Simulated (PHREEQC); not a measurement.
KOH is added in steps, without added water, to 1 kg of water holding 0.014 mol/kgw AgNO3, 0.025 mol/kgw HNO3 and 0.0012 mol/kgw Na2SO4, at 20 °C. O2 is buffered at 0.21 atm. No CO2 enters from the air. No solid was allowed to form.

Base run: PHREEQC, ion-association model, wateq4f.dat. Each further column changes one thing. The table gives pH.

```json
[
 {"KOH added (mol)": "0", "base": "1.68", "AgNO3 replaced by Mg(NO3)2 at the same molality": "1.68", "HNO3 left out": "6.89", "0.002 mol/kgw H4SiO4 added": "1.68", "solids may form": "1.68"},
 {"KOH added (mol)": "0.00405", "base": "1.75", "AgNO3 replaced by Mg(NO3)2 at the same molality": "1.76", "HNO3 left out": "?", "0.002 mol/kgw H4SiO4 added": "1.75", "solids may form": "1.75"},
 {"KOH added (mol)": "0.0081", "base": "1.85", "AgNO3 replaced by Mg(NO3)2 at the same molality": "1.86", "HNO3 left out": "11.55", "0.002 mol/kgw H4SiO4 added": "1.85", "solids may form": "1.85"},
 {"KOH added (mol)": "0.01215", "base": "1.97", "AgNO3 replaced by Mg(NO3)2 at the same molality": "1.98", "HNO3 left out": "11.72", "0.002 mol/kgw H4SiO4 added": "1.97", "solids may form": "1.97"},
 {"KOH added (mol)": "0.01485", "base": "2.07", "AgNO3 replaced by Mg(NO3)2 at the same molality": "2.08", "HNO3 left out": "?", "0.002 mol/kgw H4SiO4 added": "2.07", "solids may form": "2.07"},
 {"KOH added (mol)": "0.0189", "base": "2.29", "AgNO3 replaced by Mg(NO3)2 at the same molality": "2.30", "HNO3 left out": "11.92", "0.002 mol/kgw H4SiO4 added": "2.29", "solids may form": "2.29"},
 {"KOH added (mol)": "0.02295", "base": "2.77", "AgNO3 replaced by Mg(NO3)2 at the same molality": "2.78", "HNO3 left out": "?", "0.002 mol/kgw H4SiO4 added": "2.77", "solids may form": "2.77"},
 {"KOH added (mol)": "0.027", "base": "10.98", "AgNO3 replaced by Mg(NO3)2 at the same molality": "10.92", "HNO3 left out": "12.11", "0.002 mol/kgw H4SiO4 added": "10.35", "solids may form": "8.37"}
]
```

What belongs in the gaps?


- 0.00405, HNO3 left out: 11.26
- 0.01485, HNO3 left out: 11.81
- 0.02295, HNO3 left out: 12.02

In at least one series the solution becomes supersaturated in solids that the run did not let form, among them Ag2O.  Solids allowed in the column 'solids may form': Ag2O, Ag2SO4, Mirabilite.
